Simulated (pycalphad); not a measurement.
An equivalent pycalphad script:

```python
from pycalphad import Database, equilibrium, calculate, variables as v
import numpy as np
db = Database('COST507.tdb')
comps = ['MG', 'SI', 'CU', 'VA']
phases = ['BCC_A2', 'CU19SI6_ETA', 'CU33SI7_DELTA', 'CU4SI_EPSILON', 'CU56SI11_GAMMA', 'CUMG2', 'CUMGSI_SIGMA', 'CUMGSI_TAU', 'DIAMOND_A4', 'FCC_A1', 'HCP_A3', 'LAVES_C15', 'LIQUID', 'MG2SI']
eq = equilibrium(db, comps, phases, {v.X('SI'): 0.0047, v.X('CU'): 0.1151, v.T: np.arange(1650, 349, -50), v.P: 101325, v.N: 1}, output=['HM', 'SM'])
```

Computed with pycalphad from the COST 507 light-alloy database (1999), at 1 atm. No gas phase is included, though pure Mg would boil below 1650 K. The database dates from 1999; later assessments differ in places, in temperatures and in the compounds included. Phase fractions are per mole of atoms. Kinetics are ignored, which matters at the lower temperatures.

Results at three of the temperatures:

```
T = 1600.00 K, P = 101325 Pa, N = 1 mol of atoms
G = -104796 J/mol, H = 46251 J/mol, S = 94.40 J/(mol K)  (SER reference)
chemical potentials (J/mol): Mg -99708, Si -177570, Cu -140730
phase             fraction      x(Mg)      x(Si)      x(Cu)
LIQUID              1.0000     0.8802     0.0047     0.1151
```

```
T = 600.00 K, P = 101325 Pa, N = 1 mol of atoms
G = -26088 J/mol, H = 4392 J/mol, S = 50.80 J/(mol K)  (SER reference)
chemical potentials (J/mol): Mg -22659, Si -73606, Cu -50368
phase             fraction      x(Mg)      x(Si)      x(Cu)
HCP_A3              0.6407     0.9999    1.5e-08   5.51e-05
CUMG2               0.3452     0.6667       none     0.3333
MG2SI               0.0141     0.6667     0.3333       none
```

```
T = 400.00 K, P = 101325 Pa, N = 1 mol of atoms
G = -16960 J/mol, H = -1010 J/mol, S = 39.87 J/(mol K)  (SER reference)
chemical potentials (J/mol): Mg -13466, Si -69772, Cu -41524
phase             fraction      x(Mg)      x(Si)      x(Cu)
HCP_A3              0.6406     1.0000    2.9e-13   3.09e-07
CUMG2               0.3453     0.6667       none     0.3333
MG2SI               0.0141     0.6667     0.3333       none
```

Changes of the phase set, refined by bisection:

```
T (K)             phases above             phases below
-----  -----------------------  -----------------------
813.5                   LIQUID          HCP_A3 + LIQUID
756.1          HCP_A3 + LIQUID  CUMG2 + HCP_A3 + LIQUID
751.5  CUMG2 + HCP_A3 + LIQUID   CUMG2 + HCP_A3 + MG2SI
```

Database names, with the compositions (at.%) that they take in these runs: CUMG2: Mg 67 Cu 33; MG2SI: Mg 67 Si 33. HCP_A3 is hcp. An entry "none" or "no" means that the model of the phase leaves that element out.
